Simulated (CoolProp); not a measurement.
Vapour-liquid equilibrium of R125 (1) + CF3OCH3 (HFE-143m) (2) at 0.25 °C; x and y are mole fractions of (1).

Model: multi-fluid Helmholtz-energy mixture model, Lemmon 2005 and Akasaka 2012; pair parameters Bell 2016, in CoolProp.

| x | bubble pressure (MPa) | y at the bubble point | dew pressure at overall composition x (MPa) | liquid density (mol/L) |
|---|---|---|---|---|
| 0.05 | 0.2767 | 0.105 | 0.2671 | 11.66 |
| 0.15 | 0.3137 | 0.285 | 0.2851 | 11.61 |
| 0.25 | 0.3525 | 0.432 | 0.3058 | 11.56 |
| 0.35 | 0.3928 | 0.553 | 0.3298 | 11.50 |
| 0.45 | 0.4342 | 0.654 | 0.3581 | 11.43 |
| 0.55 | 0.4765 | 0.739 | 0.3917 | 11.36 |
| 0.65 | 0.5195 | 0.811 | 0.4325 | 11.29 |
| 0.75 | 0.5632 | 0.873 | 0.4828 | 11.21 |
| 0.85 | 0.6077 | 0.928 | 0.5461 | 11.13 |
| 0.95 | 0.6529 | 0.977 | 0.6270 | 11.04 |

No azeotrope shows between x = 0.05 and 0.95.

Pair parameters are fitted to limited data, so mixtures are less certain than the pure fluids.
